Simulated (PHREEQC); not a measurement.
Dissolve 0.027 mol Pb(NO3)2 and 0.027 mol Fe(NO3)3 per kg of water at 20 °C. Closed to the air; pH follows from the charge balance.

Model: ion-association model, phreeqc.dat, run in PHREEQC.

Problem. Give the saturation index SI = log(IAP/K) of Goethite (FeOOH), Hematite (Fe2O3), before anything precipitates. Which could form?

Solution. Goethite +4.15; Hematite +10.30. Supersaturated: Goethite, Hematite. (pH 2.02.)
